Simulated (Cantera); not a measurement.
Feed: 1 mol Si, 3.1 mol HBr, 2.4 mol H2, equilibrated at 0.390 bar.

Equilibrium computed with Cantera from the NASA thermochemical tables; the gas is ideal and each condensed phase is pure. Candidate condensed phases: Br2, Si; 19 gas species. Gases not in the tables: Si2H6 and higher silanes. Rates play no part.

**Question.** What share of the Si ends up in condensed phases as a function of T (K), at 723, 823, 923, 1023, 1123, 1223, 1323, 1423, 1523, 1623, 1723?

**Answer.** 
```csv
T (K),Si condensed (%),as
723,20.9,Si(s)
823,21.1,Si(s)
923,22.1,Si(s)
1023,23.8,Si(s)
1123,25.8,Si(s)
1223,26.4,Si(s)
1323,22.9,Si(s)
1423,15.1,Si(s)
1523,7.5,Si(s)
1623,3.1,Si(s)
1723,2.2,Si(l)
```
